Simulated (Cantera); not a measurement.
Input (Python, Cantera) and output of one run.

```python
import numpy as np
import cantera as ct

gas_names = """
    CrO3 NH3 H2 NO
""".split()
cond_names = """
    CrN(s)
""".split()


def load(file, names, dense=False):
    # The tables refer to 1 bar. Condensed volumes are neglected.
    table = {s.name: s for s in ct.Species.list_from_file(file)}
    out = []
    for n in names:
        d = dict(table[n].input_data)
        d["thermo"] = dict(d["thermo"], **{"reference-pressure": 1e5})
        if dense:
            d["equation-of-state"] = {"model": "constant-volume", "density": "1e6 g/cm^3"}
        out.append(ct.Species.from_dict(d))
    return out


species = {s.name: s for s in load("nasa_gas.yaml", gas_names) + load("nasa_condensed.yaml", cond_names)}
# Each term lists the table entries of one substance; the one whose range holds T is used.
reactions = {
    'CrO3(g) + 4 NH3(g) = 6 H2(g) + CrN + 3 NO(g)':
        [(-1, ['CrO3']), (-4, ['NH3']), (6, ['H2']), (1, ['CrN(s)']), (3, ['NO'])],
}


def pick(names, T):
    return next(species[n] for n in names if species[n].thermo.min_temp <= T <= species[n].thermo.max_temp)


results = []
for label, terms in reactions.items():
    print(label)
    print("     T/K   dH/kJ  dS/(J/K)   dG/kJ   log10 K")
    for T in [723, 823, 923, 1023, 1123, 1223, 1323, 1423, 1523, 1623, 1723]:
        used = [(nu, pick(names, T)) for nu, names in terms]
        dH = sum(nu * s.thermo.h(T) for nu, s in used) / 1e6
        dS = sum(nu * s.thermo.s(T) for nu, s in used) / 1e3
        dG = dH - T * dS / 1e3
        logK = -dG * 1e6 / (ct.gas_constant * T * np.log(10))
        results.append((label, T, dH, dS, dG, logK, [s.name for _, s in used]))
        print(f"{T:8g} {dH:8.1f} {dS:8.1f} {dG:8.1f} {logK:8.2f}")
```

Output:

```
CrO3(g) + 4 NH3(g) = 6 H2(g) + CrN + 3 NO(g)
     T/K   dH/kJ  dS/(J/K)   dG/kJ   log10 K
     723    667.2    491.5    311.9   -22.53
     823    672.1    497.8    262.4   -16.65
     923    676.2    502.6    212.4   -12.02
    1023    679.7    506.1    161.9    -8.27
    1123    682.5    508.8    111.2    -5.17
    1223    685.0    510.9     60.2    -2.57
    1323    687.0    512.5      9.0    -0.36
    1423    688.7    513.7    -42.3     1.55
    1523    690.1    514.7    -93.7     3.21
    1623    691.3    515.4   -145.2     4.67
    1723    692.2    516.0   -196.8     5.97
```

Cantera with NASA thermochemical tables; ideal gases at 1 bar, condensed phases pure. Condensed species are held in their standard states even where they would react or evaporate.
